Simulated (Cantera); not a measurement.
**Thermodynamics of silicon oxide and oxynitride deposition, feed HMDSO + H₂O**

A closed system holds: 1 mol HMDSO, 0.63 mol H₂O.

Cantera equilibrium calculation (NASA polynomials, part measured and part estimated; ideal gas, pure solids and liquids). Candidate condensed phases: C, C₆H₆, C₇H₈, C₈H₁₈, H₂O, Si, SiC, SiO₂; 123 gas species. The feed counts by its element totals alone. Mutual solubility and eutectic melting of coexisting phases are not modelled. The tables hold silica as quartz up to 1696 K and as liquid above; real silica turns to tridymite and cristobalite and melts near 1996 K. Gases not in the tables: Si(OH)₄. Equilibrium is a limit: real reactors are often held back by kinetics, nucleation or transport.

Stable condensed phases:

```
T in K \ P in Pa
              5     26    140    710   3700  19000 100000
   1400       A      A      A      A      B      B      B
   1325       A      A      A      B      B      B      B
   1250       A      A      B      B      B      B      B
   1175       A      B      B      B      B      B      B
   1100       B      B      B      B      B      B      B
   1025       B      B      B      B      B      B      B
    950       B      B      B      B      B      B      B
    875       B      B      B      B      B      B      B
    800       B      B      B      B      B      B      B
    725       B      B      B      B      B      B      B
    650       B      B      B      B      B      B      B
```

A: C + SiC; B: C + SiC + SiO₂.
